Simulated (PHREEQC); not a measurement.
PHREEQC input (ion-association model, wateq4f.dat):

```
SOLUTION_SPECIES
  PO4-3 + 3H+ = H3PO4  # constants of phreeqc.dat
    -log_k 21.721
    -delta_h -10.1 kJ
SOLUTION 1
  temp 79
  units mmol/kgw
  pH 7 charge
  C(4) 0.98
  Na 1.28
  P 1.9
  K 3.8
  Cl 0.3
END
```

Output:

```
Initial solution 1.

-----------------------------Solution composition------------------------------

	Elements           Molality       Moles

	C(4)              9.800e-04   9.800e-04
	Cl                3.000e-04   3.000e-04
	K                 3.800e-03   3.800e-03
	Na                1.280e-03   1.280e-03
	P                 1.900e-03   1.900e-03

----------------------------Description of solution----------------------------

                                       pH  =   8.352      Charge balance
                                       pe  =   4.000
                        Activity of water  =   1.000
                 Ionic strength (mol/kgw)  =   6.899e-03
                       Mass of water (kg)  =   1.000e+00
                 Total alkalinity (eq/kg)  =   2.880e-03
                       Total CO2 (mol/kg)  =   9.800e-04
                       Temperature (°C)  =  79.00
                  Electrical balance (eq)  =   7.453e-12
 Percent error, 100*(Cat-|An|)/(Cat+|An|)  =   0.00
                               Iterations  =   7
                                  Total H  = 1.110154e+02
                                  Total O  = 5.551681e+01

----------------------------Distribution of species----------------------------

                                               Log       Log       Log    mole V
   Species          Molality    Activity  Molality  Activity     Gamma  cm³/mol

   OH-             5.811e-05   5.262e-05    -4.236    -4.279    -0.043     (0)
   H+              4.846e-09   4.442e-09    -8.315    -8.352    -0.038      0.00
   H2O             5.551e+01   9.999e-01     1.744    -0.000     0.000     18.53
C(4)          9.800e-04
   HCO3-           9.465e-04   8.611e-04    -3.024    -3.065    -0.041     (0)
   CO3-2           2.121e-05   1.453e-05    -4.673    -4.838    -0.164     (0)
   CO2             8.256e-06   8.269e-06    -5.083    -5.083     0.001     (0)
   NaCO3-          3.448e-06   3.136e-06    -5.462    -5.504    -0.041     (0)
   NaHCO3          5.586e-07   5.595e-07    -6.253    -6.252     0.001     (0)
Cl            3.000e-04
   Cl-             3.000e-04   2.717e-04    -3.523    -3.566    -0.043     (0)
H(0)          1.769e-28
   H2              8.846e-29   8.860e-29   -28.053   -28.053     0.001     (0)
K             3.800e-03
   K+              3.791e-03   3.434e-03    -2.421    -2.464    -0.043     (0)
   KHPO4-          9.098e-06   8.277e-06    -5.041    -5.082    -0.041     (0)
Na            1.280e-03
   Na+             1.273e-03   1.156e-03    -2.895    -2.937    -0.042     (0)
   NaCO3-          3.448e-06   3.136e-06    -5.462    -5.504    -0.041     (0)
   NaHPO4-         3.062e-06   2.785e-06    -5.514    -5.555    -0.041     (0)
   NaHCO3          5.586e-07   5.595e-07    -6.253    -6.252     0.001     (0)
O(0)          6.027e-22
   O2              3.014e-22   3.018e-22   -21.521   -21.520     0.001     (0)
P             1.900e-03
   HPO4-2          1.812e-03   1.236e-03    -2.742    -2.908    -0.166     (0)
   H2PO4-          7.525e-05   6.845e-05    -4.123    -4.165    -0.041     (0)
   KHPO4-          9.098e-06   8.277e-06    -5.041    -5.082    -0.041     (0)
   NaHPO4-         3.062e-06   2.785e-06    -5.514    -5.555    -0.041     (0)
   PO4-3           7.393e-07   3.128e-07    -6.131    -6.505    -0.374     (0)
   H3PO4           7.709e-11   7.721e-11   -10.113   -10.112     0.001     (0)

------------------------------Saturation indices-------------------------------

  Phase               SI** log IAP   log K(352 K,   1 atm)

  CO2(g)           -3.19     -5.08   -1.89  CO2
  H2(g)           -24.70    -28.05   -3.35  H2
  H2O(g)           -0.33     -0.00    0.33  H2O
  Halite           -8.19     -6.50    1.69  NaCl
  Nahcolite        -5.87     -6.00   -0.13  NaHCO3
  Natron          -11.17    -10.71    0.46  Na2CO3:10H2O
  O2(g)           -18.42    -21.52   -3.10  O2
  Thermonatrite   -10.52    -10.71   -0.19  Na2CO3:H2O
  Trona           -13.90    -16.71   -2.82  NaHCO3:Na2CO3:2H2O

**For a gas, SI = log10(fugacity). Fugacity = pressure * phi / 1 atm.
  For ideal gases, phi = 1.
```

Precipitation was switched off in this run. Species that the database lacks are ignored. H3PO4, which wateq4f.dat lacks, is added to it with the constant of phreeqc.dat. Away from 25 °C the constants follow the database's enthalpies or fits; those with neither stay at their 25 °C values. Rows of some solids may be left out of the saturation table. The pe isn't typed and stays at its default of 4, so the indices of metals, sulfur and redox gases mean little. Solids whose constants lack an enthalpy keep their 25 °C log K in the table.
